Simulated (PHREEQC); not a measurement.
Solution (25 °C): 0.00044 mol/kgw PbCl2 and 0.21 mol/kgw HBF4. Closed to the air; pH follows from the charge balance.

Computed with PHREEQC (ion-association model, wateq4f.dat).

Give the saturation index SI = log(IAP/K) of Cotunnite (PbCl2), PbF2 (PbF2), Matlockite (PbClF), before anything precipitates. Which could form?

Cotunnite -5.52; PbF2 -4.64; Matlockite -1.76. All of them are undersaturated. (pH 0.79.)

Real BF4- forms and hydrolyses slowly; the run takes it at equilibrium.
